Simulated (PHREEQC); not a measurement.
## Geothermal or formation water

Synthetic water in mg/kgw, 40 °C, pH 7.83: Na 4340; K 8.65; Ca 229; Mg 768; Cl 8310; S(6) as SO4 1100; Alkalinity as HCO3 119.

Valence states are taken as typed.

Computed with PHREEQC (Pitzer model, pitzer.dat).

Give the saturation index SI = log(IAP/K) of Halite (NaCl), Sylvite (KCl), before anything precipitates. Which could form?

Halite -3.27; Sylvite -5.65. All of them are undersaturated. (pH 7.83.)

Away from 25 °C the constants follow the database's enthalpies or fits; those with neither stay at their 25 °C values.
